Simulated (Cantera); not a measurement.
# Thermodynamics of fluorocarbon and chlorocarbon gases, feed c-C4F8 + H2

Feed: 1 mol c-C4F8, 0.18 mol H2, at 2575 K and 10000 Pa.

Method: chemical equilibrium by Gibbs-energy minimisation in Cantera with the NASA 1993 tables (ideal gas, pure condensed phases). Candidate condensed phases: C, C6H6, C7H8, C8H18; 95 gas species. The feed counts by its element totals alone. The tables' values for C2F4 are old estimates; treat these amounts as uncertain. Gases not in the tables: C2F6 and larger saturated fluorocarbons. Rates play no part.

- x(CF2) = 0.489
- x(F) = 0.267
- x(CF4) = 0.125
- x(HF) = 0.0858
- x(CF3) = 0.0219
- x(CF) = 0.0109
- x(C2F2) = 6.73e-5
- x(C2F4) = 3.05e-5
- x(C3) = 1.54e-5
- n(C(graphite)) = 1.29 mol
- gas amount = 4.193 mol
